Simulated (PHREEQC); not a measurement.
Part of a PHREEQC output (ion-association model, wateq4f.dat) (species under 1e-09 mol/kgw left out):

```
Initial solution 1.

-----------------------------Solution composition------------------------------

	Elements           Molality       Moles

	Li                3.200e-04   3.200e-04
	Mn(2)             8.700e-05   8.700e-05
	S(6)              1.825e-02   1.825e-02

----------------------------Description of solution----------------------------

                                       pH  =   1.652      Charge balance
                                       pe  =   4.000
                        Activity of water  =   0.999
                 Ionic strength (mol/kgw)  =   3.401e-02
                       Mass of water (kg)  =   1.000e+00
                 Total alkalinity (eq/kg)  =  -3.600e-02
                       Temperature (°C)  =  25.00
                  Electrical balance (eq)  =  -9.208e-14
 Percent error, 100*(Cat-|An|)/(Cat+|An|)  =  -0.00
                               Iterations  =   9
                                  Total H  = 1.110484e+02
                                  Total O  = 5.557920e+01

----------------------------Distribution of species----------------------------

                                               Log       Log       Log    mole V
   Species          Molality    Activity  Molality  Activity     Gamma  cm³/mol

   H+              2.564e-02   2.229e-02    -1.591    -1.652    -0.061      0.00
   H2O             5.551e+01   9.992e-01     1.744    -0.000     0.000     18.07
Li            3.200e-04
   Li+             3.144e-04   2.682e-04    -3.502    -3.571    -0.069     (0)
   LiSO4-          5.573e-06   4.720e-06    -5.254    -5.326    -0.072     (0)
Mn(2)         8.700e-05
   Mn+2            6.319e-05   3.348e-05    -4.199    -4.475    -0.276     (0)
   MnSO4           2.381e-05   2.399e-05    -4.623    -4.620     0.003     (0)
S(6)          1.825e-02
   HSO4-           1.036e-02   8.735e-03    -1.985    -2.059    -0.074     (0)
   SO4-2           7.862e-03   4.031e-03    -2.104    -2.395    -0.290     (0)
   MnSO4           2.381e-05   2.399e-05    -4.623    -4.620     0.003     (0)
   LiSO4-          5.573e-06   4.720e-06    -5.254    -5.326    -0.072     (0)

------------------------------Saturation indices-------------------------------

  Phase               SI** log IAP   log K(298 K,   1 atm)

  Birnessite      -33.47     10.13   43.60  MnO2
  H2(g)           -11.30    -14.45   -3.15  H2
  H2O(g)           -1.51     -0.00    1.51  H2O
  Hausmannite     -53.24      7.79   61.03  Mn3O4
  Manganite       -20.86      4.48   25.34  MnOOH
  MnSO4            -9.54     -6.87    2.67  MnSO4
  Nsutite         -32.43     10.13   42.56  MnO2
  O2(g)           -60.58    -63.47   -2.89  O2
  Pyrochroite     -16.37     -1.17   15.20  Mn(OH)2
  Pyrolusite      -31.25     10.13   41.38  MnO2

**For a gas, SI = log10(fugacity). Fugacity = pressure * phi / 1 atm.
  For ideal gases, phi = 1.
```

Q: What share of the Li does its main species hold, and what mean charge does dissolved Li carry?

A: Li+ holds 98 % of the Li; over all its species the charge per Li is 0.97.

No solid was allowed to form. Complexes and solids missing from the database can't appear. Rows of some solids may be left out of the saturation table. The pe isn't typed and stays at its default of 4, so the indices of metals, sulfur and redox gases mean little.
